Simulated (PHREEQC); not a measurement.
PHREEQC input (ion-association model, wateq4f.dat):

```
SOLUTION 1
  temp 25
  units mmol/kgw
  pH 7 charge
  N(5) 0.132
  Ni 0.066
  Cl 0.054
  Na 0.054
END
```

Output (species under 1e-10 mol/kgw left out):

```
Initial solution 1.

-----------------------------Solution composition------------------------------

	Elements           Molality       Moles

	Cl                5.400e-05   5.400e-05
	N(5)              1.320e-04   1.320e-04
	Na                5.400e-05   5.400e-05
	Ni                6.600e-05   6.600e-05

----------------------------Description of solution----------------------------

                                       pH  =   6.866      Charge balance
                                       pe  =   4.000
                        Activity of water  =   1.000
                 Ionic strength (mol/kgw)  =   2.520e-04
                       Mass of water (kg)  =   1.000e+00
                 Total alkalinity (eq/kg)  =   1.676e-17
                       Temperature (°C)  =  25.00
                  Electrical balance (eq)  =   6.907e-15
 Percent error, 100*(Cat-|An|)/(Cat+|An|)  =   0.00
                               Iterations  =   3
                                  Total H  = 1.110124e+02
                                  Total O  = 5.550661e+01

----------------------------Distribution of species----------------------------

                                               Log       Log       Log    mole V
   Species          Molality    Activity  Molality  Activity     Gamma  cm³/mol

   H+              1.387e-07   1.363e-07    -6.858    -6.866    -0.008      0.00
   OH-             7.482e-08   7.347e-08    -7.126    -7.134    -0.008     (0)
   H2O             5.551e+01   1.000e+00     1.744    -0.000     0.000     18.07
Cl            5.400e-05
   Cl-             5.399e-05   5.301e-05    -4.268    -4.276    -0.008     (0)
   NiCl+           8.311e-09   8.161e-09    -8.080    -8.088    -0.008     (0)
N(5)          1.320e-04
   NO3-            1.320e-04   1.296e-04    -3.879    -3.887    -0.008     (0)
Na            5.400e-05
   Na+             5.400e-05   5.303e-05    -4.268    -4.276    -0.008     (0)
Ni            6.600e-05
   Ni+2            6.593e-05   6.128e-05    -4.181    -4.213    -0.032     (0)
   NiOH+           6.323e-08   6.208e-08    -7.199    -7.207    -0.008     (0)
   NiCl+           8.311e-09   8.161e-09    -8.080    -8.088    -0.008     (0)
   Ni(OH)2         3.300e-10   3.301e-10    -9.481    -9.481     0.000     (0)

------------------------------Saturation indices-------------------------------

  Phase               SI** log IAP   log K(298 K,   1 atm)

  Bunsenite        -2.93      9.52   12.45  NiO
  H2(g)           -21.73    -24.88   -3.15  H2
  H2O(g)           -1.51     -0.00    1.51  H2O
  Halite          -10.13     -8.55    1.58  NaCl
  Ni(OH)2          -1.28      9.52   10.80  Ni(OH)2
  O2(g)           -39.73    -42.62   -2.89  O2

**For a gas, SI = log10(fugacity). Fugacity = pressure * phi / 1 atm.
  For ideal gases, phi = 1.
```

This is a speciation only: nothing precipitates in the calculation. Rows of some solids may be left out of the saturation table. The pe isn't typed and stays at its default of 4, so the indices of metals, sulfur and redox gases mean little.
